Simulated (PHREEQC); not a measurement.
PHREEQC input (Pitzer model, pitzer.dat):

```
SOLUTION 1
  temp 30
  units mol/kgw
  pH 7 charge
  Cl 1.5
  Na 1.5
  S(6) 0.091
  K 0.332
  Br 0.15
END
```

Output:

```
Initial solution 1.

-----------------------------Solution composition------------------------------

	Elements           Molality       Moles

	Br                1.500e-01   1.500e-01
	Cl                1.500e+00   1.500e+00
	K                 3.320e-01   3.320e-01
	Na                1.500e+00   1.500e+00
	S(6)              9.100e-02   9.100e-02

----------------------------Description of solution----------------------------

                                       pH  =   6.898      Charge balance
                                       pe  =   4.000
    Specific Conductance (µS/cm,  30°C)  = 138864
                        Density (g/cm³)  =   1.07492
                               Volume (L)  =   1.04322
                        Activity of water  =   0.941
                 Ionic strength (mol/kgw)  =   1.923e+00
                       Mass of water (kg)  =   1.000e+00
                 Total alkalinity (eq/kg)  =   6.466e-15
                       Temperature (°C)  =  30.00
                  Electrical balance (eq)  =  -5.503e-11
 Percent error, 100*(Cat-|An|)/(Cat+|An|)  =  -0.00
                               Iterations  =  10
                         Gamma iterations  =   4
                      Osmotic coefficient  =   0.93977
                         Density of water  =   0.99564
                                  Total H  = 1.110124e+02
                                  Total O  = 5.587022e+01

----------------------------Distribution of species----------------------------

                                                    MacInnes  MacInnes
                                MacInnes       Log       Log       Log    mole V
   Species          Molality    Activity  Molality  Activity     Gamma  cm³/mol

   OH-             2.108e-07   1.093e-07    -6.676    -6.962    -0.285     -0.51
   H+              1.176e-07   1.265e-07    -6.929    -6.898     0.031      0.00
   H2O             5.551e+01   9.413e-01     1.744    -0.026     0.000     18.09
Br            1.500e-01
   Br-             1.500e-01   9.285e-02    -0.824    -1.032    -0.208     25.95
Cl            1.500e+00
   Cl-             1.500e+00   8.668e-01     0.176    -0.062    -0.238     19.41
K             3.320e-01
   K+              3.320e-01   1.981e-01    -0.479    -0.703    -0.224     10.41
Na            1.500e+00
   Na+             1.500e+00   1.070e+00     0.176     0.029    -0.147      0.28
S(6)          9.100e-02
   SO4-2           9.100e-02   3.470e-03    -1.041    -2.460    -1.419     21.53
   HSO4-           9.319e-08   4.810e-08    -7.031    -7.318    -0.287     41.72

------------------------------Saturation indices-------------------------------

  Phase               SI** log IAP   log K(303 K,   1 atm)

  Arcanite         -2.05     -3.87   -1.82  K2SO4
  Glaserite        -3.27     -7.00   -3.73  NaK3(SO4)2
  H2O(g)           -1.40     -0.03    1.38  H2O
  Halite           -1.62     -0.03    1.59  NaCl
  Mirabilite       -1.63     -2.66   -1.03  Na2SO4:10H2O
  Misenite        -53.42    -64.23  -10.81  K8H6(SO4)7
  Sylvite          -1.72     -0.77    0.95  KCl
  Thenardite       -2.08     -2.40   -0.32  Na2SO4

**For a gas, SI = log10(fugacity). Fugacity = pressure * phi / 1 atm.
  For ideal gases, phi = 1.
```

Precipitation was switched off in this run. Complexes and solids missing from the database can't appear. Rows of some solids may be left out of the saturation table. The pe isn't typed and stays at its default of 4, so the indices of metals, sulfur and redox gases mean little.
